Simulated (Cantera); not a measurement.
Input (Python, Cantera) and output of one run.

```python
import numpy as np
import cantera as ct

gas_names = """
    C CF CF2 CF3 CF4 CH CHF3 CH2 CH2F2 CH3 CH3F CH4 C2 C2F2 C2F4 C2H C2HF C2H2,acetylene C2H2,vinylidene
    C2H3,vinyl C2H4 C2H5 C2H6 C3 C3H3,propargyl C3H4,allene C3H4,propyne C3H4,cyclo- C3H5,allyl
    C3H6,propylene C3H6,cyclo- C3H7,n-propyl C3H7,i-propyl C3H8 C4 C4H2 C4H4,1,3-cyclo- C4H6,butadiene
    C4H6,2-butyne C4H6,cyclo- C4H8,1-butene C4H8,cis2-buten C4H8,tr2-butene C4H8,isobutene C4H8,cyclo-
    C4H9,n-butyl C4H9,i-butyl C4H9,s-butyl C4H9,t-butyl C4H10,isobutane C4H10,n-butane C5 C5H6,1,3cyclo-
    C5H8,cyclo- C5H10,1-pentene C5H10,cyclo- C5H11,pentyl C5H11,t-pentyl C5H12,n-pentane C5H12,i-pentane
    CH3C(CH3)2CH3 C6H2 C6H5,phenyl C6H6 C6H10,cyclo- C6H12,1-hexene C6H12,cyclo- C6H13,n-hexyl
    C7H7,benzyl C7H8 C7H14,1-heptene C7H15,n-heptyl C7H16,n-heptane C8H8,styrene C8H10,ethylbenz
    C8H16,1-octene C8H17,n-octyl C8H18,isooctane C8H18,n-octane C9H19,n-nonyl C10H8,naphthale
    C10H21,n-decyl C12H9,o-bipheny C12H10,bipheny F F2 H HF H2 H2F2 H3F3 H4F4 H5F5 H6F6 H7F7 Si SiC SiC2
    SiC4H12 SiF SiF2 SiF3 SiF4 SiH SiHF3 SiH2 SiH2F2 SiH3 SiH3F SiH4 Si2 Si2C Si3
""".split()
cond_names = """
    C(gr) C6H6(L) C7H8(L) C8H18(L),n-octa Si(cr) Si(L) SiC(b)
""".split()


def load(file, names, dense=False):
    # The tables refer to 1 bar. Condensed volumes are neglected.
    table = {s.name: s for s in ct.Species.list_from_file(file)}
    out = []
    for n in names:
        d = dict(table[n].input_data)
        d["thermo"] = dict(d["thermo"], **{"reference-pressure": 1e5})
        if dense:
            d["equation-of-state"] = {"model": "constant-volume", "density": "1e6 g/cm^3"}
        out.append(ct.Species.from_dict(d))
    return out


gas = ct.Solution(thermo="ideal-gas", species=load("nasa_gas.yaml", gas_names))
cond = {s.name: ct.Solution(thermo="fixed-stoichiometry", species=[s], name=s.name)
        for s in load("nasa_condensed.yaml", cond_names, dense=True)}
atoms = {
    'CH3F': {'C': 1, 'H': 3, 'F': 1},
    'Si': {'Si': 1},
}
top_T = {'C(gr)': 4500, 'SiC(b)': 3050}  # K; cautious upper limits of use, not melting points


def equilibrate(T, P, feed):
    n = {}
    for name, mol in feed.items():
        for a, k in atoms[name].items():
            n[a] = n.get(a, 0.0) + k * mol
    gas.TPX = T, P, n
    mass = sum(n.values()) * gas.mean_molecular_weight
    gas.equilibrate("TP")
    valid = [c for c in cond.values() if c.min_temp <= T <= top_T.get(c.name, c.max_temp)]
    mix = ct.Mixture([(gas, mass / gas.mean_molecular_weight)] + [(c, 0.0) for c in valid])
    mix.T, mix.P = T, P
    mix.equilibrate("TP", solver="vcs", rtol=1e-11, max_steps=5000)
    return mix


results = []
feed = {'CH3F': 1, 'Si': 1.9}  # mol
P = 133.322  # Pa
for T in [950, 1000, 1050, 1100, 1150, 1200, 1250]:
    mix = equilibrate(T, P, feed)
    results.append((T, P, feed, dict(zip(mix.species_names, mix.species_moles))))

top = {s: max(r[3][s] / sum(r[3][g] for g in gas_names) for r in results) for s in gas_names}
cols = sorted((s for s in top if top[s] > 1e-05), key=lambda s: -top[s])[:7]
seen = [c for c in cond_names if any(r[3].get(c, 0) > 1e-12 for r in results)]
print("log10 of partial pressures in bar; condensed amounts in mol")
print(f"{'T/K':>10s}" + "".join(f"{s[:9]:>10s}" for s in cols + seen))
for T, P, feed, n in results:
    ng = sum(n[g] for g in gas_names)
    print(f"{T:10.4g}" + "".join(f"{np.log10(max(n[s] / ng * P / 1e5, 1e-99)):10.3f}" for s in cols)
          + "".join(f"{n.get(c, 0):10.4g}" for c in seen))
```

It prints:

```
log10 of partial pressures in bar; condensed amounts in mol
       T/K        H2      SiF4      SiF3     SiHF3      SiF2        HF    SiH2F2    Si(cr)    SiC(b)
       950    -2.943    -3.730    -6.339    -5.283    -8.533    -7.430    -7.101    0.6481         1
      1000    -2.943    -3.731    -5.999    -5.265    -7.942    -7.075    -7.074    0.6479         1
      1050    -2.943    -3.733    -5.693    -5.250    -7.408    -6.754    -7.051    0.6475         1
      1100    -2.943    -3.737    -5.416    -5.237    -6.925    -6.463    -7.031    0.6468         1
      1150    -2.943    -3.744    -5.166    -5.228    -6.486    -6.199    -7.015    0.6457         1
      1200    -2.944    -3.754    -4.940    -5.223    -6.087    -5.958    -7.002     0.644         1
      1250    -2.945    -3.769    -4.738    -5.224    -5.723    -5.738    -6.994    0.6413         1
```

Equilibrium computed with Cantera from the NASA thermochemical tables; the gas is ideal and each condensed phase is pure. Mutual solubility and eutectic melting of coexisting phases are not modelled. The tables' values for SiF3, SiF2 are old estimates; treat these amounts as uncertain.
